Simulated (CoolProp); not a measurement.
The fluid at 293.15 K and 0.371 MPa (stagnation) flows isentropically through a choked orifice. The same conditions are run with several fluids, on thermodynamics alone (safety and materials aside).

The numbers come from the reference Helmholtz-energy equation of state of each fluid (CH3F (R41): Lemmon 2006; fluoroethane (R161): Wu 2012; R125: Lemmon 2005; CHF3 (R23): Penoncello 2003; dry air: Lemmon 2000) in CoolProp. Blends and air are pseudo-pure fits.

```tsv
fluid	throat to inlet pressure ratio	mass flux (kg/(m² s))	throat temperature (K)
CH3F (R41)	0.546	938	254.9
fluoroethane (R161)	0.573	1090	268.7
R125	0.590	1670	278.3
CHF3 (R23)	0.564	1310	265.4
dry air	0.528	877	244.0
```
